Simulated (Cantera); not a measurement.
Predominance diagram of B at 1075 K against the partial pressures of O₂ and N₂ (log10, bar). Cantera with NASA thermochemical tables; ideal gases at 1 bar, condensed phases pure. Candidates: B(s), BN(s), B₂O₃(l). Only these pure phases compete in this equilibrium. 

**Question.** Which phase is stable at these pairs, and which metal-bearing vapour leads over it? (-13.1, -3.4); (-6, -5.7); (-7.2, -19); (1, 1); (-22.5, 1); (-19, 1); (-1.3, -1.2)

**Answer.** 
| log p(O₂) | log p(N₂) | phase | chief vapour | log p (bar) |
|---|---|---|---|---|
| -13.1 | -3.4 | B₂O₃(l) | B₂O₃ | -10.0 |
| -6 | -5.7 | B₂O₃(l) | B₂O₃ | -10.0 |
| -7.2 | -19 | B₂O₃(l) | B₂O₃ | -10.0 |
| 1 | 1 | B₂O₃(l) | BO₂ | -9.3 |
| -22.5 | 1 | BN(s) | B₂O₃ | -11.2 |
| -19 | 1 | B₂O₃(l) | B₂O₃ | -10.0 |
| -1.3 | -1.2 | B₂O₃(l) | BO₂ | -9.8 |
